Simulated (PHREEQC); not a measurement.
Model water analysis in mg/L, 25 °C, pH 3.58, pe 11.1:

| constituent | mg/L |
|---|---|
| Na | 426 |
| K | 1.55 |
| Ca | 209 |
| Mg | 19.2 |
| Cl | 126 |
| S(6) as SO4 | 1360 |
| N(5) as NO3 | 1.97 |
| Si as SiO2 | 0.71 |
| Zn | 3.09 |

Valence states are taken as typed.

Computed with PHREEQC (ion-association model, wateq4f.dat).

Give the saturation index SI = log(IAP/K) of Gypsum (CaSO4:2H2O), SiO2(a) (SiO2), Chalcedony (SiO2), Goslarite (ZnSO4:7H2O), Quartz (SiO2), before anything precipitates. Which could form?

Gypsum -0.45; SiO2(a) -2.21; Chalcedony -1.37; Goslarite -5.16; Quartz -0.94. All of them are undersaturated. (pH 3.58.)

A positive SI says that a solid can form, not how fast.
